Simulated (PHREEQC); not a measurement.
0.084 g of hydrous ferric oxide (600 m²/g; 0.2 weak and 0.005 strong sites per Fe, Dzombak-Morel constants, diffuse double layer) in 1 kg of water with 0.05 mol/kgw of an inert sodium salt and 2.1e-06 mol SrCl2 and 4.9e-05 mol CdCl2, at 25 °C; the pH is set by adding NaOH or the inert anion's acid. Oxygen alone is held at its pressure in air (log pO2 = -0.68). The system is closed to CO2. No solid was allowed to form.

The numbers come from PHREEQC with the ion-association model, wateq4f.dat.

```tsv
pH	Sr sorbed (%)	Cd sorbed (%)	surface charge σ (C/m²)	surface potential ψ (mV)
4	0.0	0.0	0.294	160
4.38	0.0	0.0	0.252	152
4.75	0.0	0.1	0.209	142
5.12	0.0	0.3	0.168	131
5.5	0.0	1.1	0.130	118
5.88	0.0	3.5	0.099	105
6.25	0.0	7.1	0.074	90
6.62	0.0	10.3	0.053	75
7	0.0	16.1	0.037	59
7.38	0.0	31.6	0.026	44
7.75	0.0	56.2	0.018	33
8.12	0.1	79.2	0.012	22
8.5	0.3	93.2	0.004	8
8.88	1.2	98.3	-0.005	-10
9.25	5.2	99.6	-0.015	-27
9.62	19.3	99.9	-0.026	-45
10	50.0	100.0	-0.040	-62
```
